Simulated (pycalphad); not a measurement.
Source of the numbers: pycalphad with the COST 507 light-alloy database (1999); pressure 1 atm. These are 1990s assessments: newer ones move some temperatures and phases. Kinetics are ignored, which matters at the lower temperatures.

Molar enthalpy of Si-62.7Zr (at.%) in equilibrium (SER reference):

| T (K) | H (kJ/mol) | phases |
|---|---|---|
| 2800 | 67.82 | liquid |
| 2600 | 60.51 | liquid |
| 2500 | 56.85 | liquid |
| 2400 | -16.46 | SI3ZR5 + liquid |
| 2200 | -24.46 | SI3ZR5 + SIZR2 |
| 2100 | -27.64 | SI3ZR5 + SIZR2 |
| 2000 | -35.65 | SI2ZR3 + SIZR2 |
| 1800 | -41.76 | SI2ZR3 + SIZR2 |
| 1600 | -47.79 | SI2ZR3 + SIZR2 |
| 1400 | -53.72 | SI2ZR3 + SIZR2 |
| 1200 | -59.56 | SI2ZR3 + SIZR2 |
| 1000 | -65.29 | SI2ZR3 + SIZR2 |
| 800 | -70.90 | SI2ZR3 + SIZR2 |
| 600 | -76.36 | SI2ZR3 + SIZR2 |

Cooling from 2500 K to 2200 K, across the freezing range, releases 81.3 kJ/mol, or 1200 J/g. The slope is 37 J/(mol K) in the liquid and 32 J/(mol K) just below the solidus, where it includes any heat of precipitation. Liquidus 2494 K, solidus 2200 K. Changes were sought between steps of 100 K, so a narrower field can be missed.

Database names, with the compositions (at.%) that they take in these runs: SI3ZR5: Zr 62 Si 38; SIZR2: Zr 67 Si 33; SI2ZR3: Zr 60 Si 40.
